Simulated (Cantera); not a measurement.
**Gas-phase reforming**

An isothermal, constant-pressure homogeneous reactor starts with CH₄ : H₂O = 1 : 1.4 (molar parts), at 1673 K and 1.00 atm.

Computed with Cantera and GRI-Mech 3.0 (53 species, 325 reactions).

| t (s) | x CH₄ | x H₂O | x C₂H₂ | x CH₂O | x H₂O₂ |
|---|---|---|---|---|---|
| 0.000300 | 0.407 | 0.582 | 0.000130 | 1.45e-5 | 5.65e-12 |
| 0.000754 | 0.387 | 0.576 | 0.00205 | 3.11e-5 | 8.36e-12 |
| 0.00189 | 0.338 | 0.557 | 0.0154 | 2.57e-5 | 6.99e-12 |
| 0.00475 | 0.264 | 0.522 | 0.0457 | 1.42e-5 | 5.07e-12 |
| 0.0119 | 0.180 | 0.481 | 0.0771 | 7.33e-6 | 3.93e-12 |
| 0.0300 | 0.104 | 0.439 | 0.100 | 3.52e-6 | 3.27e-12 |
| 0.0754 | 0.0568 | 0.391 | 0.106 | 1.66e-6 | 2.70e-12 |
| 0.189 | 0.0380 | 0.329 | 0.0904 | 8.41e-7 | 1.82e-12 |
| 0.475 | 0.0301 | 0.254 | 0.0626 | 4.28e-7 | <1e-12 |
| 1.19 | 0.0219 | 0.181 | 0.0344 | 2.09e-7 | <1e-12 |
| 3.00 | 0.0136 | 0.127 | 0.0137 | 1.17e-7 | <1e-12 |
x: mole fraction; the columns are a selection and need not sum to one.

Equilibrium at this temperature and pressure: CH₄ 5.96e-7, H₂O 0.0829, C₂H₂ 4.14e-11, CH₂O 6.49e-8, H₂O₂ <1e-12 (gas phase only).
